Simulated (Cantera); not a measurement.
Predominance diagram of Cu at 1227 °C against the partial pressures of O2 and H2O (log10, bar). Standard-state values (1 bar) from the NASA 1993 polynomials, evaluated with Cantera. Candidates: Cu(l), Cu(OH)2(s), Cu2O(s). Only these pure phases compete in this equilibrium. 

```
log p(H2O) \ log p(O2)
        columns: -25, -23.8, -22.6, -21.4, -20.2, -19, -17.9, -16.7, -15.5, -14.3, -13.1, -11.9, -10.7, -9.5, -8.3, -7.1, -6, -4.8, -3.6, -2.4, -1.2, 0
      0  A A A A A A A A A A B B B B B B B B C C C C
   -0.8  A A A A A A A A A B B B B B B B B B C C C C
   -1.7  A A A A A A A B B B B B B B B B B B C C C C
   -2.5  A A A A A A B B B B B B B B B B B B C C C C
   -3.4  A A A A B B B B B B B B B B B B B B C C C C
   -4.2  A A A B B B B B B B B B B B B B B B C C C C
   -5.1  A A B B B B B B B B B B B B B B B B C C C C
   -5.9  B B B B B B B B B B B B B B B B B B C C C C
   -6.8  B B B B B B B B B B B B B B B B B B C C C C
   -7.6  B B B B B B B B B B B B B B B B B B C C C C
   -8.5  B B B B B B B B B B B B B B B B B B C C C C
   -9.3  B B B B B B B B B B B B B B B B B B C C C C
  -10.2  B B B B B B B B B B B B B B B B B B C C C C
    -11  B B B B B B B B B B B B B B B B B B C C C C
```

A: out of reach (another gas would pass 10 bar, or a non-metal would condense); B: Cu(l); C: Cu2O(s).
